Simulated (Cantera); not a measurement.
An adiabatic, constant-pressure homogeneous reactor starts with 5.61 % C2H4, 23.1 % O2, 71.3 % N2, equivalence ratio 0.73, at 1573 K and 975 Torr.

Model: GRI-Mech 3.0 (53 species, 325 reactions), integrated in Cantera. GRI-Mech 3.0 was tuned for natural gas; its chemistry of ethylene as a main component is partial and can be far from experiment.

One state of this run: T (K) = 2666; x C2H4 = <1e-12; x O2 = 0.0728; x C2H6 = <1e-12; x CH4 = <1e-12; x N2O = 4.95e-7; x C2H2 = <1e-12; x CH2O = 1.34e-10. x: mole fraction; the columns are a selection and need not sum to one.

### Question
Which value of t (s) does it belong to?
A. 8.68e-5
B. 1.00
C. 0.0182
D. 0.00478

### Answer
A, 8.68e-5
